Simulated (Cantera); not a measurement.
A closed system holds: 1 mol TiN, 3.1 mol Cl2, 13 mol H2, held at 1327 °C and 4.30e-5 bar.

Equilibrium computed with Cantera from the NASA thermochemical tables; the gas is ideal and each condensed phase is pure. Candidate condensed phases: NH4Cl, Ti, TiCl2, TiCl3, TiCl4, TiN; 17 gas species. The tables' values for TiCl2 are old estimates; treat these amounts as uncertain. TiN: taken at fixed stoichiometry. The numbers say what is thermodynamically allowed, not how fast it happens.

### Question
What is the equilibrium state?

### Answer
```
Item                                     Value
-----------------------------------  ---------
x(H2)                                    0.646
x(HCl)                                   0.298
x(TiCl3)                                0.0182
x(N2)                                   0.0156
x(TiCl2)                                0.0129
x(H)                                   0.00667
x(Cl)                                  0.00243
x(TiCl4)                               7.37e-5
x(TiCl)                                4.03e-5
n(TiN(s))                            0.492 mol
gas amount                           16.28 mol
log10 activity of Ti(β) (absent)         -3.00
log10 activity of TiCl4(l) (absent)     -10.47
```
